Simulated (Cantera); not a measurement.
Cantera run:

```python
import numpy as np
import cantera as ct

gas_names = """
    H2 H2O2
""".split()
cond_names = """
    Nb2O5(s) Nb2O5(L) NbO(s) NbO(L)
""".split()


def load(file, names, dense=False):
    # The tables refer to 1 bar. Condensed volumes are neglected.
    table = {s.name: s for s in ct.Species.list_from_file(file)}
    out = []
    for n in names:
        d = dict(table[n].input_data)
        d["thermo"] = dict(d["thermo"], **{"reference-pressure": 1e5})
        if dense:
            d["equation-of-state"] = {"model": "constant-volume", "density": "1e6 g/cm^3"}
        out.append(ct.Species.from_dict(d))
    return out


species = {s.name: s for s in load("nasa_gas.yaml", gas_names) + load("nasa_condensed.yaml", cond_names)}
# Each term lists the table entries of one substance; the one whose range holds T is used.
reactions = {
    '3 H2(g) + 2 Nb2O5 = 3 H2O2(g) + 4 NbO':
        [(-3, ['H2']), (-2, ['Nb2O5(s)', 'Nb2O5(L)']), (3, ['H2O2']), (4, ['NbO(s)', 'NbO(L)'])],
}


def pick(names, T):
    return next(species[n] for n in names if species[n].thermo.min_temp <= T <= species[n].thermo.max_temp)


results = []
for label, terms in reactions.items():
    print(label)
    print("     T/K   dH/kJ  dS/(J/K)   dG/kJ   log10 K")
    for T in [300, 873, 973, 1073, 1173, 1273, 1373, 1473, 1573, 1673, 1773]:
        used = [(nu, pick(names, T)) for nu, names in terms]
        dH = sum(nu * s.thermo.h(T) for nu, s in used) / 1e6
        dS = sum(nu * s.thermo.s(T) for nu, s in used) / 1e3
        dG = dH - T * dS / 1e3
        logK = -dG * 1e6 / (ct.gas_constant * T * np.log(10))
        results.append((label, T, dH, dS, dG, logK, [s.name for _, s in used]))
        print(f"{T:8g} {dH:8.1f} {dS:8.1f} {dG:8.1f} {logK:8.2f}")
```

Output:

```
3 H2(g) + 2 Nb2O5 = 3 H2O2(g) + 4 NbO
     T/K   dH/kJ  dS/(J/K)   dG/kJ   log10 K
     300   1711.4    220.6   1645.3  -286.46
     873   1677.4    156.5   1540.8   -92.19
     973   1672.2    150.8   1525.4   -81.89
    1073   1667.4    146.2   1510.6   -73.54
    1173   1663.1    142.3   1496.2   -66.63
    1273   1659.1    139.0   1482.1   -60.81
    1373   1655.5    136.3   1468.4   -55.86
    1473   1652.4    134.1   1454.9   -51.59
    1573   1649.7    132.3   1441.5   -47.87
    1673   1647.5    131.0   1428.4   -44.60
    1773   1645.7    129.9   1415.3   -41.70
```

Source: NASA polynomial tables (part measured, part estimated), evaluated in Cantera. NbO: taken at fixed stoichiometry. Condensed species are held in their standard states even where they would react or evaporate.
